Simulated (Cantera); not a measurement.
**Thermodynamics of silicon oxide and oxynitride deposition, feed HMDSO + N2O + N2 + O2**

A closed system holds: 1 mol HMDSO, 9.3 mol N2O, 170 mol N2, 0.78 mol O2.

These are equilibrium values from Cantera (NASA tables, ideal gas, pure condensed phases), not measurements of a reactor. Candidate condensed phases: C, C6H6, C7H8, C8H18, H2O, Si, SiC, SiO2, Si2N2O, Si3N4; 151 gas species. The feed counts by its element totals alone. The tables hold silica as quartz up to 1696 K and as liquid above; real silica turns to tridymite and cristobalite and melts near 1996 K. Equilibrium is a limit: real reactors are often held back by kinetics, nucleation or transport.

Q: Map the stable condensed phases over T = 825, 925, 1025, 1125, 1225, 1325, 1425, 1525, 1625, 1725, 1825, 1925, 2025 K and P in Pa = 5, 13, 36, 98, 260, 710, 1900, 5100, 14000, 37000, 100000.

A: 
```
T in K \ P in Pa
              5     13     36     98    260    710   1900   5100  14000  37000 100000
   2025       A      A      A      A      A      A      B      B      B      B      B
   1925       A      A      A      A      A      B      B      B      B      B      B
   1825       A      A      A      B      B      B      B      B      B      B      B
   1725       A      B      B      B      B      B      B      B      B      B      B
   1625       B      B      B      B      B      B      B      B      B      B      B
   1525       B      B      B      B      B      B      B      B      B      B      B
   1425       B      B      B      B      B      B      B      B      B      B      B
   1325       B      B      B      B      B      B      B      B      B      B      B
   1225       B      B      B      B      B      B      B      B      B      B      B
   1125       B      B      B      B      B      B      B      B      B      B      B
   1025       B      B      B      B      B      B      B      B      B      B      B
    925       B      B      B      B      B      B      B      B      B      B      B
    825       B      B      B      B      B      B      B      B      B      C      C
```
A: gas only; B: SiO2; C: C + SiO2.
